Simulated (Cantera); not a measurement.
Input (Python, Cantera) and output of one run.

```python
import numpy as np
import cantera as ct

gas_names = """
    Electron C C+ C- CF CF+ CF2 CF2+ CF3 CF3+ CF4 CH CH+ CHF3 CH2 CH2F2 CH3 CH3F CH4 C2 C2+ C2- C2F2
    C2F4 C2H C2HF C2H2,acetylene C2H2,vinylidene C2H3,vinyl C2H4 C2H5 C2H6 C3 C3H3,propargyl C3H4,allene
    C3H4,propyne C3H4,cyclo- C3H5,allyl C3H6,propylene C3H6,cyclo- C3H7,n-propyl C3H7,i-propyl C3H8 C4
    C4H2 C4H4,1,3-cyclo- C4H6,butadiene C4H6,2-butyne C4H6,cyclo- C4H8,1-butene C4H8,cis2-buten
    C4H8,tr2-butene C4H8,isobutene C4H8,cyclo- C4H9,n-butyl C4H9,i-butyl C4H9,s-butyl C4H9,t-butyl
    C4H10,isobutane C4H10,n-butane C5 C5H6,1,3cyclo- C5H8,cyclo- C5H10,1-pentene C5H10,cyclo-
    C5H11,pentyl C5H11,t-pentyl C5H12,n-pentane C5H12,i-pentane CH3C(CH3)2CH3 C6H2 C6H5,phenyl C6H6
    C6H10,cyclo- C6H12,1-hexene C6H12,cyclo- C6H13,n-hexyl C7H7,benzyl C7H8 C7H14,1-heptene
    C7H15,n-heptyl C7H16,n-heptane C8H8,styrene C8H10,ethylbenz C8H16,1-octene C8H17,n-octyl
    C8H18,isooctane C8H18,n-octane C9H19,n-nonyl C10H8,naphthale C10H21,n-decyl C12H9,o-bipheny
    C12H10,bipheny F F+ F- F2 H H+ H- HF H2 H2+ H2- H2F2 H3F3 H4F4 H5F5 H6F6 H7F7
""".split()
cond_names = """
    C(gr) C6H6(L) C7H8(L) C8H18(L),n-octa
""".split()


def load(file, names, dense=False):
    # The tables refer to 1 bar. Condensed volumes are neglected.
    table = {s.name: s for s in ct.Species.list_from_file(file)}
    out = []
    for n in names:
        d = dict(table[n].input_data)
        d["thermo"] = dict(d["thermo"], **{"reference-pressure": 1e5})
        if dense:
            d["equation-of-state"] = {"model": "constant-volume", "density": "1e6 g/cm^3"}
        out.append(ct.Species.from_dict(d))
    return out


gas = ct.Solution(thermo="ideal-gas", species=load("nasa_gas.yaml", gas_names))
cond = {s.name: ct.Solution(thermo="fixed-stoichiometry", species=[s], name=s.name)
        for s in load("nasa_condensed.yaml", cond_names, dense=True)}
atoms = {
    'c-C4F8': {'C': 4, 'F': 8},
    'CH4': {'C': 1, 'H': 4},
    'H2': {'H': 2},
}
top_T = {'C(gr)': 4500}  # K; cautious upper limits of use, not melting points


def equilibrate(T, P, feed):
    n = {}
    for name, mol in feed.items():
        for a, k in atoms[name].items():
            n[a] = n.get(a, 0.0) + k * mol
    gas.TPX = T, P, n
    mass = sum(n.values()) * gas.mean_molecular_weight
    gas.equilibrate("TP")
    valid = [c for c in cond.values() if c.min_temp <= T <= top_T.get(c.name, c.max_temp)]
    mix = ct.Mixture([(gas, mass / gas.mean_molecular_weight)] + [(c, 0.0) for c in valid])
    mix.T, mix.P = T, P
    mix.equilibrate("TP", solver="vcs", rtol=1e-11, max_steps=5000)
    return mix


results = []
feed = {'c-C4F8': 1, 'CH4': 0.032, 'H2': 1.8}  # mol
P = 47  # Pa
for T in [2000, 2500, 3000, 3500, 4000, 4500, 5000]:
    mix = equilibrate(T, P, feed)
    results.append((T, P, feed, dict(zip(mix.species_names, mix.species_moles))))

top = {s: max(r[3][s] / sum(r[3][g] for g in gas_names) for r in results) for s in gas_names}
cols = sorted((s for s in top if top[s] > 1e-05), key=lambda s: -top[s])[:8]
seen = [c for c in cond_names if any(r[3].get(c, 0) > 1e-12 for r in results)]
print("log10 of partial pressures in bar; condensed amounts in mol")
print(f"{'T/K':>10s}" + "".join(f"{s[:9]:>10s}" for s in cols + seen))
for T, P, feed, n in results:
    ng = sum(n[g] for g in gas_names)
    print(f"{T:10.4g}" + "".join(f"{np.log10(max(n[s] / ng * P / 1e5, 1e-99)):10.3f}" for s in cols)
          + "".join(f"{n.get(c, 0):10.4g}" for c in seen))
```

It prints:

```
log10 of partial pressures in bar; condensed amounts in mol
       T/K        HF         F         C         H       CF2        C3       CF4        CF     C(gr)
      2000    -3.535    -4.075   -10.517    -8.423    -4.209   -10.557    -4.513    -6.409      2.83
      2500    -3.658    -3.630    -6.779    -5.907    -5.204    -6.304    -9.360    -5.116     3.768
      3000    -4.030    -3.640    -4.600    -4.202    -6.803    -4.421   -14.126    -4.881         0
      3500    -5.257    -3.623    -3.964    -3.962    -8.823    -5.845   -18.353    -5.615         0
      4000    -6.366    -3.623    -3.923    -3.955   -10.804    -8.225   -22.007    -6.618         0
      4500    -7.238    -3.623    -3.921    -3.954   -12.377   -10.169   -24.879    -7.432         0
      5000    -7.938    -3.623    -3.923    -3.955   -13.641   -11.734   -27.181    -8.089         0
```

Cantera equilibrium calculation (NASA polynomials, part measured and part estimated; ideal gas, pure solids and liquids). The feed counts by its element totals alone. Gases not in the tables: C2F6 and larger saturated fluorocarbons.
